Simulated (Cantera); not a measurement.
# Silicon etching in halogen gases: Si + Br2 + N2

Feed: 1 mol Si, a varied amount of Br2, 0.17 mol N2, equilibrated at 1377 °C and 1.10 mbar.

Equilibrium computed with Cantera from the NASA thermochemical tables; the gas is ideal and each condensed phase is pure. Candidate condensed phases: Br2, Si, Si3N4; 13 gas species. The tables' values for SiBr3, SiBr are old estimates; treat these amounts as uncertain. Equilibrium is a limit: real reactors are often held back by kinetics, nucleation or transport.

```
n(Br2) (mol)  log p Br  log p SiBr2  log p N2  log p SiBr3  n Si(s)
------------  --------  -----------  --------  -----------  -------
0.89             -4.03        -3.08     -3.77        -5.44    0.157
1.2              -3.57        -3.16     -3.92        -5.05        0
1.5              -3.30        -3.30     -4.06        -4.94        0
1.7              -3.23        -3.38     -4.13        -4.94        0
2                -3.16        -3.47     -4.22        -4.97        0
2.3              -3.12        -3.55     -4.30        -5.00        0
2.6              -3.10        -3.61     -4.36        -5.04        0
2.8              -3.08        -3.65     -4.40        -5.07        0
3.1              -3.07        -3.71     -4.45        -5.11        0
3.4              -3.06        -3.75     -4.50        -5.14        0
3.7              -3.05        -3.80     -4.54        -5.17        0
```
log p: log10 of the partial pressure in bar; n: condensed amount in mol.

At 0.89 mol Br2 the condensed part is Si(s). From 1.2 mol Br2 to 3.7 mol Br2 nothing is condensed. The main Si-bearing gas is SiBr2 throughout.
